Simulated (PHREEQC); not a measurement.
Part of a PHREEQC output (ion-association model, phreeqc.dat) (species under 1e-09 mol/kgw left out):

```
Initial solution 1.

-----------------------------Solution composition------------------------------

	Elements           Molality       Moles

	Cl                7.720e-02   7.720e-02
	Fe(3)             6.400e-03   6.400e-03
	Mg                2.900e-02   2.900e-02
	S(6)              1.900e-03   1.900e-03

----------------------------Description of solution----------------------------

                                       pH  =   2.238      Charge balance
                                       pe  =   4.000
    Specific Conductance (µS/cm,  58°C)  = 16258
                        Density (g/cm³)  =   0.98742
                               Volume (L)  =   1.01684
                        Activity of water  =   0.998
                 Ionic strength (mol/kgw)  =   1.142e-01
                       Mass of water (kg)  =   1.000e+00
                 Total alkalinity (eq/kg)  =  -1.660e-02
                       Temperature (°C)  =  58.00
                  Electrical balance (eq)  =   1.205e-14
 Percent error, 100*(Cat-|An|)/(Cat+|An|)  =   0.00
                               Iterations  =  11
                                  Total H  = 1.110234e+02
                                  Total O  = 5.551739e+01

----------------------------Distribution of species----------------------------

                                               Log       Log       Log    mole V
   Species          Molality    Activity  Molality  Activity     Gamma  cm³/mol

   H+              7.124e-03   5.776e-03    -2.147    -2.238    -0.091      0.00
   H2O             5.551e+01   9.980e-01     1.744    -0.001     0.000     18.31
Cl            7.720e-02
   Cl-             7.545e-02   5.615e-02    -1.122    -1.251    -0.128     18.48
   FeCl+2          1.605e-03   5.444e-04    -2.794    -3.264    -0.470     (0)
   FeCl2+          6.976e-05   5.323e-05    -4.156    -4.274    -0.117     (0)
   FeCl3           2.911e-07   2.989e-07    -6.536    -6.524     0.011     (0)
Fe(3)         6.400e-03
   FeOH+2          2.368e-03   8.029e-04    -2.626    -3.095    -0.470     (0)
   FeCl+2          1.605e-03   5.444e-04    -2.794    -3.264    -0.470     (0)
   Fe+3            8.270e-04   1.252e-04    -3.082    -3.902    -0.820     (0)
   FeSO4+          4.917e-04   3.752e-04    -3.308    -3.426    -0.117     (0)
   Fe2(OH)2+4      4.026e-04   5.083e-06    -3.395    -5.294    -1.899     (0)
   Fe(OH)2+        1.844e-04   1.418e-04    -3.734    -3.848    -0.114     (0)
   FeCl2+          6.976e-05   5.323e-05    -4.156    -4.274    -0.117     (0)
   FeHSO4+2        2.003e-05   6.713e-06    -4.698    -5.173    -0.475     (0)
   Fe3(OH)4+5      8.993e-06   9.707e-09    -5.046    -8.013    -2.967     (0)
   Fe(SO4)2-       1.716e-06   1.306e-06    -5.765    -5.884    -0.119     (0)
   FeCl3           2.911e-07   2.989e-07    -6.536    -6.524     0.011     (0)
   Fe(OH)3         1.122e-08   1.152e-08    -7.950    -7.938     0.011     (0)
Mg            2.900e-02
   Mg+2            2.827e-02   1.049e-02    -1.549    -1.979    -0.430    -22.14
   MgSO4           7.294e-04   7.488e-04    -3.137    -3.126     0.011      6.68
S(6)          1.900e-03
   MgSO4           7.294e-04   7.488e-04    -3.137    -3.126     0.011      6.68
   FeSO4+          4.917e-04   3.752e-04    -3.308    -3.426    -0.117     (0)
   SO4-2           4.221e-04   1.416e-04    -3.375    -3.849    -0.474     17.61
   HSO4-           2.334e-04   1.776e-04    -3.632    -3.751    -0.119     41.74
   FeHSO4+2        2.003e-05   6.713e-06    -4.698    -5.173    -0.475     (0)
   Fe(SO4)2-       1.716e-06   1.306e-06    -5.765    -5.884    -0.119     (0)

------------------------------Saturation indices-------------------------------

  Phase               SI** log IAP   log K(331 K,   1 atm)

  Fe(OH)3(a)       -2.08      2.81    4.89  Fe(OH)3
  Goethite          4.87      2.81   -2.06  FeOOH
  H2(g)           -12.62    -15.76   -3.14  H2
  H2O(g)           -0.75     -0.00    0.75  H2O
  Hematite         11.88      5.62   -6.26  Fe2O3
  O2(g)           -48.22    -51.28   -3.06  O2

**For a gas, SI = log10(fugacity). Fugacity = pressure * phi / 1 atm.
  For ideal gases, phi = 1.
```

**Question.** What share of the Mg does its main species hold, and what mean charge does dissolved Mg carry?

**Answer.** Mg+2 holds 97 % of the Mg; over all its species the charge per Mg is 1.95.

Precipitation was switched off in this run. Examples of supersaturated solids here: Hematite (slow to form), Goethite (slow to form). Others may be too. Constants without temperature data keep their 25 °C values here. Rows of some solids may be left out of the saturation table. The pe isn't typed and stays at its default of 4, so the indices of metals, sulfur and redox gases mean little. The printed conductance leaves out ions that have no diffusion coefficient in the database. Solids whose constants lack an enthalpy keep their 25 °C log K in the table.
